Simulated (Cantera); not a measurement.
A closed system holds: 1 mol CH3OH, 2.7 mol NH3, 14 mol H2, held at 2823.15 K and 4300 Pa.

Method: chemical equilibrium by Gibbs-energy minimisation in Cantera with the NASA 1993 tables (ideal gas, pure condensed phases). Candidate condensed phases: C, C6H6, C7H8, C8H18, H2O; 136 gas species. Kinetics and transport are ignored.

Base state: H2 0.585, H 0.327, N2 0.0504, CO 0.0373, HCN 1.68e-5, H2O 1.67e-5 (mole fractions); condensed: gas only.

Q: What changes in the equilibrium state with this change: pressure from 4300 Pa to 35000 Pa?

A: 
```json
[
 {"species": "H2", "before": "0.585", "after": "0.770"},
 {"species": "H", "before": "0.327", "after": "0.132"},
 {"species": "N2", "before": "0.0504", "after": "0.0563"},
 {"species": "CO", "before": "0.0373", "after": "0.0416"},
 {"species": "H2O", "before": "1.67e-5", "after": "6.74e-5"},
 {"species": "HCN", "before": "1.68e-5", "after": "6.04e-5"}
]
```

Q: What changes in the equilibrium state with this change: temperature from 2823.15 K to 2300 K?

A: 
```csv
species,before,after
H2,0.585,0.854
N2,0.0504,0.0590
CO,0.0373,0.0437
H,0.327,0.0431
H2O,1.67e-5,2.58e-5
HCN,1.68e-5,2.39e-5
```
